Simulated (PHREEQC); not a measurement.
A made-up water analysis in mmol/kgw, 25 °C, pH 6.51, pe 2.6: Na 0.000867; K 0.00282; Ca 0.000932; Mg 1.72e-05; Cl 0.00181; S(6) 0.00157; Alkalinity (meq/kgw) 0.000464; N(-3) 2.78e-05; Ba 3e-06; Br 8.17e-07; B 1.1e-06; Sr 1.11e-06.

Valence states are taken as typed.

The numbers come from PHREEQC with the ion-association model, phreeqc.dat.

```tsv
quantity	before	after
ionic strength (mol/kgw)	8.35e-6	8.35e-6
HCO3- (mol/kgw)	7.41e-7	2.49e-7
CO2 (mol/kgw)	5.13e-7	1.56e-7
CaSO4 (mol/kgw)	2.53e-10	3.39e-10
CO3-2 (mol/kgw)	1.14e-10	6.06e-11
HSO4- (mol/kgw)	4.67e-11	1.44e-10
SI of Barite (BaSO4)	-4.50	-4.80
SI of Gypsum (CaSO4:2H2O)	-7.27	-7.15
```

### Question
What was changed between the two runs?
A. pH from 6.51 to 6.81 at the same alkalinity
B. S(6) from 0.00157 to 0.000785 mmol/kgw
C. temperature from 25 to 70 °C at the same typed pH
D. all concentrations times 2 at the same typed pH
E. pH from 6.51 to 5.51 at the same alkalinity

### Answer
C, temperature from 25 to 70 °C at the same typed pH

No solid was allowed to form. Constants without temperature data keep their 25 °C values here.
